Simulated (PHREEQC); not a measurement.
Predominance of Ag at 25 °C: total Ag 5e-05 mol/kgw, in an inert sodium salt; pH is set by adding NaOH or an inert acid, and the ionic strength runs from 0.10 to 0.24 mol/kgw over the map. No CO2 enters from the air. The second axis is pe, inside the stability field of water, with full redox equilibrium. Solids allowed: Ag2O, AgMetal. Others were left out.  Each point names the form that holds most of the Ag.

The numbers come from PHREEQC with the ion-association model, wateq4f.dat.

Which form predominates at each of these points? (1) pH 7, pe 11 (Eh 0.65 V); (2) pH 1, pe 12 (Eh 0.71 V); (3) pH 5, pe 7 (Eh 0.41 V); (4) pH 12, pe 2 (Eh 0.12 V).

(1) Ag+; (2) Ag+; (3) AgMetal (solid); (4) AgMetal (solid).

Phases and species missing from the database can't appear, and slow reactions may keep a real system off this map.
